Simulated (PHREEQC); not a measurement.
Part of a PHREEQC output (ion-association model, phreeqc.dat) (species under 1e-09 mol/kgw left out):

```
Initial solution 1.

-----------------------------Solution composition------------------------------

	Elements           Molality       Moles

	B                 1.960e-02   1.960e-02
	N(-3)             5.100e-01   5.100e-01
	Na                9.800e-03   9.800e-03

----------------------------Description of solution----------------------------

                                       pH  =  10.984      Charge balance
                                       pe  =   4.000
    Specific Conductance (µS/cm,  25°C)  = 1362
                        Density (g/cm³)  =   0.99487
                               Volume (L)  =   1.01535
                        Activity of water  =   0.991
                 Ionic strength (mol/kgw)  =   2.042e-02
                       Mass of water (kg)  =   1.000e+00
                 Total alkalinity (eq/kg)  =   5.198e-01
                       Temperature (°C)  =  25.00
                  Electrical balance (eq)  =  -5.694e-16
 Percent error, 100*(Cat-|An|)/(Cat+|An|)  =  -0.00
                               Iterations  =   9
                                  Total H  = 1.125937e+02
                                  Total O  = 5.556613e+01

----------------------------Distribution of species----------------------------

                                               Log       Log       Log    mole V
   Species          Molality    Activity  Molality  Activity     Gamma  cm³/mol

   OH-             1.116e-03   9.666e-04    -2.952    -3.015    -0.063     -3.98
   H2O             5.551e+01   9.908e-01     1.744    -0.004     0.000     18.07
B             1.960e-02
   H2BO3-          1.930e-02   1.678e-02    -1.714    -1.775    -0.061     (0)
   H3BO3           3.012e-04   3.026e-04    -3.521    -3.519     0.002     39.23
N(-3)         5.100e-01
   NH3             4.994e-01   5.017e-01    -0.302    -0.300     0.002     24.42
   NH4+            1.062e-02   9.135e-03    -1.974    -2.039    -0.065     18.05
Na            9.800e-03
   Na+             9.800e-03   8.546e-03    -2.009    -2.068    -0.059     -1.32

------------------------------Saturation indices-------------------------------

  Phase               SI** log IAP   log K(298 K,   1 atm)

  H2(g)           -30.02    -33.12   -3.10  H2
  H2O(g)           -1.51     -0.00    1.50  H2O
  NH3(g)           -2.10     -0.30    1.80  NH3
  O2(g)           -23.26    -26.15   -2.89  O2

**For a gas, SI = log10(fugacity). Fugacity = pressure * phi / 1 atm.
  For ideal gases, phi = 1.
```

Task: What share of the N does its main species hold, and what mean charge does dissolved N carry?

Result: NH3 holds 98 % of the N; over all its species the charge per N is 0.02.

No solid was allowed to form. Complexes and solids missing from the database can't appear. Rows of some solids may be left out of the saturation table. The pe isn't typed and stays at its default of 4, so the indices of metals, sulfur and redox gases mean little. The printed conductance leaves out ions that have no diffusion coefficient in the database.
